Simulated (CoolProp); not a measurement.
A single-stage vapour-compression cycle with the fluid: evaporating at 311.15 K (dew point), condensing at 364.15 K (bubble point), superheat 8 K, subcooling 2 K, compressor efficiency 0.8, no pressure losses. The same conditions are run with several fluids, on thermodynamics alone (safety and materials aside).

Values from CoolProp's reference Helmholtz-energy equation of state of each fluid (CF3OCH3 (HFE-143m): Akasaka 2012; R141b: Lemmon 2006; n-hexane: Thol 2019; hydrogen sulfide: Lemmon 2006; cyclopentane: Gedanitz 2015; R236EA: Rui 2013).

```json
[
 {"fluid": "CF3OCH3 (HFE-143m)", "cooling COP": "2.79", "pressure ratio": "3.36", "discharge temperature (K)": "377.1", "refrigerating effect (kJ/kg)": "87.8", "volumetric capacity (kJ/m³)": "3320"},
 {"fluid": "R141b", "cooling COP": "3.89", "pressure ratio": "4.43", "discharge temperature (K)": "377.9", "refrigerating effect (kJ/kg)": "164", "volumetric capacity (kJ/m³)": "937"},
 {"fluid": "n-hexane", "cooling COP": "3.72", "pressure ratio": "5.63", "discharge temperature (K)": "364.2", "refrigerating effect (kJ/kg)": "246", "volumetric capacity (kJ/m³)": "282"},
 {"fluid": "hydrogen sulfide", "cooling COP": "2.80", "pressure ratio": "2.82", "discharge temperature (K)": "430.6", "refrigerating effect (kJ/kg)": "254", "volumetric capacity (kJ/m³)": "11200"},
 {"fluid": "cyclopentane", "cooling COP": "3.98", "pressure ratio": "4.86", "discharge temperature (K)": "377.6", "refrigerating effect (kJ/kg)": "305", "volumetric capacity (kJ/m³)": "570"},
 {"fluid": "R236EA", "cooling COP": "3.22", "pressure ratio": "4.08", "discharge temperature (K)": "364.2", "refrigerating effect (kJ/kg)": "87.1", "volumetric capacity (kJ/m³)": "1730"}
]
```

The compression ends wet for: n-hexane.
